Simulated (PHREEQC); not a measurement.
PHREEQC input (ion-association model, phreeqc.dat):

```
SOLUTION 1
  temp 60
  units mol/kgw
  pH 7 charge
  F 0.4914
  N(-3) 0.24
  Si 0.0019
  P 0.13
  S(6) 0.00032
END
```

Output (species under 1e-08 mol/kgw left out):

```
Initial solution 1.

-----------------------------Solution composition------------------------------

	Elements           Molality       Moles

	F                 4.914e-01   4.914e-01
	N(-3)             2.400e-01   2.400e-01
	P                 1.300e-01   1.300e-01
	S(6)              3.200e-04   3.200e-04
	Si                1.900e-03   1.900e-03

----------------------------Description of solution----------------------------

                                       pH  =   2.661      Charge balance
                                       pe  =   4.000
    Specific Conductance (µS/cm,  60°C)  = 37108
                        Density (g/cm³)  =   0.99517
                               Volume (L)  =   1.03172
                        Activity of water  =   0.987
                 Ionic strength (mol/kgw)  =   2.448e-01
                       Mass of water (kg)  =   1.000e+00
                 Total alkalinity (eq/kg)  =  -3.820e-01
                       Temperature (°C)  =  60.00
                  Electrical balance (eq)  =  -1.609e-13
 Percent error, 100*(Cat-|An|)/(Cat+|An|)  =  -0.00
                               Iterations  =  17
                                  Total H  = 1.126069e+02
                                  Total O  = 5.602750e+01

----------------------------Distribution of species----------------------------

                                               Log       Log       Log    mole V
   Species          Molality    Activity  Molality  Activity     Gamma  cm³/mol

   H+              2.805e-03   2.185e-03    -2.552    -2.661    -0.108      0.00
   H2O             5.551e+01   9.867e-01     1.744    -0.006     0.000     18.32
F             4.914e-01
   HF              2.655e-01   2.809e-01    -0.576    -0.551     0.024     13.56
   HF2-            7.478e-02   5.410e-02    -1.126    -1.267    -0.141     23.21
   F-              6.497e-02   4.382e-02    -1.187    -1.358    -0.171     -1.19
   SiF6-2          1.900e-03   4.870e-04    -2.721    -3.312    -0.591     45.33
N(-3)         2.400e-01
   NH4+            2.399e-01   1.545e-01    -0.620    -0.811    -0.191     18.63
   NH4SO4-         1.185e-04   8.569e-05    -3.926    -4.067    -0.141     44.60
   NH3             3.445e-07   3.645e-07    -6.463    -6.438     0.024     24.80
P             1.300e-01
   H2PO4-          9.863e-02   7.102e-02    -1.006    -1.149    -0.143     33.20
   H3PO4           3.136e-02   3.318e-02    -1.504    -1.479     0.024     48.67
   HPO4-2          9.385e-06   2.406e-06    -5.028    -5.619    -0.591      7.11
S(6)          3.200e-04
   SO4-2           1.718e-04   4.305e-05    -3.765    -4.366    -0.601     18.43
   NH4SO4-         1.185e-04   8.569e-05    -3.926    -4.067    -0.141     44.60
   HSO4-           2.976e-05   2.153e-05    -4.526    -4.667    -0.141     41.95
Si            1.900e-03
   SiF6-2          1.900e-03   4.870e-04    -2.721    -3.312    -0.591     45.33

------------------------------Saturation indices-------------------------------

  Phase               SI** log IAP   log K(333 K,   1 atm)

  Chalcedony      -10.27    -13.46   -3.19  SiO2
  H2(g)           -13.47    -16.61   -3.14  H2
  H2O(g)           -0.71     -0.01    0.71  H2O
  NH3(g)           -7.60     -6.44    1.16  NH3
  O2(g)           -46.01    -49.07   -3.06  O2
  Quartz           -9.94    -13.46   -3.52  SiO2
  SiO2(a)         -11.01    -13.46   -2.45  SiO2

**For a gas, SI = log10(fugacity). Fugacity = pressure * phi / 1 atm.
  For ideal gases, phi = 1.
```

Precipitation was switched off in this run. At this temperature some constants are extrapolated from 25 °C, and those without enthalpy data are left unchanged. SiF6-2 is the database's only silicon fluoride. Rows of some solids may be left out of the saturation table. The pe isn't typed and stays at its default of 4, so the indices of metals, sulfur and redox gases mean little. The printed conductance leaves out ions that have no diffusion coefficient in the database. Solids whose constants lack an enthalpy keep their 25 °C log K in the table.
